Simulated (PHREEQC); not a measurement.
## City or well water: an equilibrium model

Synthetic water in mg/L, 25 °C, pH 8.53, pe 1: Na 10.3; K 12.6; Ca 40.8; Mg 2.17; Cl 45.5; S(6) as SO4 33.8; Alkalinity as HCO3 60; Li 0.0222; Mn(2) 0.0617; Br 0.0661; B 0.23.

Valence states are taken as typed.

All values are PHREEQC results (ion-association model, wateq4f.dat), not measurements.

### Question
Give the saturation index SI = log(IAP/K) of Pyrochroite (Mn(OH)2), Epsomite (MgSO4:7H2O), before anything precipitates. Which could form?

### Answer
Pyrochroite -4.49; Epsomite -5.68. All of them are undersaturated. (pH 8.53.)
